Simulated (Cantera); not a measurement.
Source: NASA polynomial tables (part measured, part estimated), evaluated in Cantera. Values are per mole of reaction as written; species without (g) are pure solids or liquids, kept so even where they would boil at 1 bar. VN: taken at fixed stoichiometry.

N(g) + V = VN

```csv
T (K),ΔH° (kJ),ΔS° (J/K),ΔG° (kJ),log10 K
875,…,…,…,…
950,-690.2,-146.7,-550.8,30.29
1025,-690.0,-146.5,-539.8,27.51
1100,-689.8,-146.3,-528.8,25.11
1175,…,…,…,…
```

Fill in the missing entries.


- 875, ΔH° (kJ): -690.4
- 875, ΔS° (J/K): -146.9
- 875, ΔG° (kJ): -561.8
- 875, log10 K: 33.54
- 1175, ΔH° (kJ): -689.5
- 1175, ΔS° (J/K): -146.1
- 1175, ΔG° (kJ): -517.9
- 1175, log10 K: 23.02
